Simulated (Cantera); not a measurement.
## Fluorocarbon and chlorocarbon gases: CCl4 + H2

Input: 1 mol CCl4, 0.2 mol H2, held at 0.420 bar.

Cantera equilibrium calculation (NASA polynomials, part measured and part estimated; ideal gas, pure solids and liquids). Candidate condensed phases: C, C6H6, C7H8, C8H18; 91 gas species. The tables' values for CCl are old estimates; treat these amounts as uncertain. The numbers say what is thermodynamically allowed, not how fast it happens.

From 2098 K to 3298 K the condensed part is C(graphite). The main C-bearing gas is C2Cl2 at 2098 K and C3 at 3298 K.

```tsv
T (K)	x Cl	x Cl2	x HCl	x H	x C3	x C	x C2	x H2	n C(graphite)
2098	0.698	0.184	0.118	2.82e-6	6.57e-10	5.42e-10	5.64e-11	3.52e-7	0.998
2198	0.772	0.116	0.112	7.76e-6	5.52e-9	3.51e-9	4.82e-10	8.17e-7	0.998
2298	0.821	0.0713	0.107	2.05e-5	3.84e-8	1.93e-8	3.41e-9	1.93e-6	0.998
2398	0.851	0.0439	0.104	5.17e-5	2.26e-7	9.18e-8	2.04e-8	4.52e-6	0.998
2498	0.870	0.0274	0.103	0.000123	1.15e-6	3.86e-7	1.06e-7	1.03e-5	0.998
2598	0.881	0.0175	0.101	0.000279	5.12e-6	1.45e-6	4.81e-7	2.25e-5	0.998
2698	0.887	0.0114	0.100	0.000596	2.04e-5	4.93e-6	1.95e-6	4.69e-5	0.998
2798	0.891	0.00766	0.0992	0.00121	7.34e-5	1.53e-5	7.16e-6	9.27e-5	0.997
2898	0.894	0.00527	0.0975	0.00232	0.000241	4.42e-5	2.40e-5	0.000173	0.994
2998	0.896	0.00370	0.0948	0.00423	0.000727	0.000118	7.38e-5	0.000305	0.987
3098	0.896	0.00266	0.0906	0.00728	0.00204	0.000298	0.000211	0.000498	0.967
3198	0.894	0.00194	0.0842	0.0118	0.00535	0.000706	0.000565	0.000749	0.916
3298	0.886	0.00142	0.0753	0.0179	0.0132	0.00159	0.00142	0.00102	0.793
```
x: gas mole fraction; n: condensed amount in mol.
